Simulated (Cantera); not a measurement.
Thermodynamics of roasting and sulfation, feed FeS₂ + SO₃ + N₂

Feed: 1 mol FeS₂, a varied amount of SO₃, 39 mol N₂, at 13300 Pa.

Method: chemical equilibrium by Gibbs-energy minimisation in Cantera with the NASA 1993 tables (ideal gas, pure condensed phases). Candidate condensed phases: Fe, FeO, FeS, FeSO₄, FeS₂, Fe₂O₃, Fe₂(SO₄)₃, Fe₃O₄, S; 19 gas species. FeS: taken at fixed stoichiometry. Rates play no part.

Task: Map the stable condensed phases over T = 700, 725, 750, 775, 800, 825, 850, 875, 900, 925 K and n(SO₃) in mol = 0.056, 0.078, 0.11, 0.15, 0.21, 0.29, 0.4, 0.55, 0.76, 1.1, 1.5, 2, 2.8.

Result: 
```
T in K \ n(SO₃) in mol
         0.056 0.078  0.11  0.15  0.21  0.29   0.4  0.55  0.76   1.1   1.5     2   2.8
    925      A     A     A     A     A     A     A     A     A     A     A     B     B
    900      A     A     A     A     A     A     A     A     A     A     A     B     B
    875      A     A     A     A     A     A     A     A     A     A     A     B     B
    850      C     C     C     C     C     C     C     A     A     A     A     B     B
    825      C     C     C     C     C     C     C     C     C     C     C     B     B
    800      C     C     C     C     C     C     C     C     C     D     D     D     D
    775      C     C     C     C     D     D     D     D     D     D     D     D     D
    750      D     D     D     D     D     D     D     D     D     D     D     D     D
    725      D     D     D     D     D     D     D     D     D     D     D     D     D
    700      D     D     D     D     D     D     D     D     D     D     D     D     D
```
A: FeS; B: FeS + Fe₃O₄; C: FeS + FeS₂; D: FeS₂ + Fe₃O₄.
